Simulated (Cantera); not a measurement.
## Sublimation and decomposition of ceramics: TiC + N2

A closed system holds: 1 mol TiC, 0.44 mol N2, at 2323.15 K and 0.000610 bar.

Method: chemical equilibrium by Gibbs-energy minimisation in Cantera with the NASA 1993 tables (ideal gas, pure condensed phases). Candidate condensed phases: C, Ti, TiC, TiN; 13 gas species. TiC: taken at fixed stoichiometry. Equilibrium is a limit: real reactors are often held back by kinetics, nucleation or transport.

```yaml
x(N2): 0.999
x(Ti): 0.000504
x(CN): 0.000458
x(C): 1.06e-5
x(C2N2): 7.06e-6
x(C3): 6.38e-6
x(N): 2.03e-6
x(C2): 1.07e-6
n(TiC(s)): 1.000 mol
gas_amount: 0.4403 mol
log10 activity of C(graphite) (absent): -0.27
log10 activity of Ti(l) (absent): -3.09
```
